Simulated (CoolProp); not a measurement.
The fluid at 298.15 K and 0.491 MPa is throttled through a valve to 0.0953 MPa with no heat exchange. The same conditions are run with several fluids, on thermodynamics alone (safety and materials aside).

Model: reference Helmholtz-energy equation of state of each fluid (normal hydrogen: Leachman 2009; fluorine: de Reuck 1990; CHF3 (R23): Penoncello 2003; R143a: Lemmon and Jacobsen 2000; propylene: Lemmon 2013), in CoolProp.

Task: Rank normal hydrogen, fluorine, CHF3 (R23), R143a, propylene by temperature change (K), highest first.

Result: normal hydrogen (+0.1), fluorine (-0.8), CHF3 (R23) (-5.2), propylene (-7.3), R143a (-7.9)

```
fluid            final density (kg/m³)
---------------  ---------------------
normal hydrogen                 0.0774
fluorine                          1.47
CHF3 (R23)                        2.76
R143a                             3.38
propylene                         1.68
```
